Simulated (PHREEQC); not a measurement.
Solution (25 °C): 2.45 mmol/kgw H2SO4, 6 mmol/kgw SrCl2 and 0.0465 mmol/kgw KBr. Closed to the air; pH follows from the charge balance.

Model: Pitzer model, pitzer.dat, run in PHREEQC.

Task: The ionic strength comes out as 0.0246 mol/kgw. What activity coefficients do Br-, SO4-2, Sr+2, HSO4-, Cl- get?

Result: Br- 0.86, SO4-2 0.42, Sr+2 0.53, HSO4- 0.84, Cl- 0.86. Single-ion values are on the MacInnes scale.

No solid was allowed to form. Examples of supersaturated solids here: Celestite. Others may be too.
